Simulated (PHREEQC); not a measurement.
PHREEQC input (Pitzer model, pitzer.dat):

```
SOLUTION 1
  temp 25
  units mol/kgw
  pH 7 charge
  Cl 2.4
  K 3.11
  B 0.0308
  Na 0.0154
  Br 0.71
END
```

Output (species under 1e-12 mol/kgw left out):

```
Initial solution 1.

-----------------------------Solution composition------------------------------

	Elements           Molality       Moles

	B                 3.080e-02   3.080e-02
	Br                7.100e-01   7.100e-01
	Cl                2.400e+00   2.400e+00
	K                 3.110e+00   3.110e+00
	Na                1.540e-02   1.540e-02

----------------------------Description of solution----------------------------

                                       pH  =   9.036      Charge balance
                                       pe  =   4.000
    Specific Conductance (µS/cm,  25°C)  = 211046
                        Density (g/cm³)  =   1.14804
                               Volume (L)  =   1.10268
                        Activity of water  =   0.899
                 Ionic strength (mol/kgw)  =   3.125e+00
                       Mass of water (kg)  =   1.000e+00
                 Total alkalinity (eq/kg)  =   1.540e-02
                       Temperature (°C)  =  25.00
                  Electrical balance (eq)  =  -1.581e-10
 Percent error, 100*(Cat-|An|)/(Cat+|An|)  =  -0.00
                               Iterations  =  17
                         Gamma iterations  =   5
                      Osmotic coefficient  =   0.94317
                         Density of water  =   0.99704
                                  Total H  = 1.111185e+02
                                  Total O  = 5.561317e+01

----------------------------Distribution of species----------------------------

                                                    MacInnes  MacInnes
                                MacInnes       Log       Log       Log    mole V
   Species          Molality    Activity  Molality  Activity     Gamma  cm³/mol

   OH-             1.368e-05   9.879e-06    -4.864    -5.005    -0.141      0.94
   H+              6.955e-10   9.211e-10    -9.158    -9.036     0.122      0.00
   H2O             5.551e+01   8.990e-01     1.744    -0.046     0.000     18.07
B             3.080e-02
   B(OH)4-         1.507e-02   5.443e-03    -1.822    -2.264    -0.442     (0)
   B(OH)3          1.497e-02   9.670e-03    -1.825    -2.015    -0.190     39.23
   B3O3(OH)4-      1.308e-04   3.601e-05    -3.884    -4.444    -0.560     (0)
   B4O5(OH)4-2     9.097e-05   1.042e-06    -4.041    -5.982    -1.941     (0)
Br            7.100e-01
   Br-             7.100e-01   4.251e-01    -0.149    -0.371    -0.223     25.90
Cl            2.400e+00
   Cl-             2.400e+00   1.369e+00     0.380     0.136    -0.244     19.58
K             3.110e+00
   K+              3.110e+00   1.782e+00     0.493     0.251    -0.242     10.85
Na            1.540e-02
   Na+             1.540e-02   1.048e-02    -1.812    -1.980    -0.167      0.52

------------------------------Saturation indices-------------------------------

  Phase               SI** log IAP   log K(298 K,   1 atm)

  Borax            -6.64      5.82   12.46  Na2(B4O5(OH)4):8H2O
  Boric_acid,s     -1.98     -2.01   -0.03  B(OH)3
  H2O(g)           -1.55     -0.05    1.50  H2O
  Halite           -3.42     -1.84    1.58  NaCl
  K2B4O7:4H2O      -3.34     10.56   13.91  K2B4O7:4H2O
  KB5O8:4H2O       -5.32     -0.65    4.67  KB5O8:4H2O
  NaB5O8:5H2O      -8.82     -2.92    5.89  NaB5O8:5H2O
  NaBO2:4H2O       -4.67      4.90    9.57  NaBO2:4H2O
  Sylvite          -0.51      0.39    0.90  KCl

**For a gas, SI = log10(fugacity). Fugacity = pressure * phi / 1 atm.
  For ideal gases, phi = 1.
```

Precipitation was switched off in this run. Species that the database lacks are ignored. In brines, pH and single-ion activities rest on the MacInnes convention. Rows of some solids may be left out of the saturation table. The pe isn't typed and stays at its default of 4, so the indices of metals, sulfur and redox gases mean little.
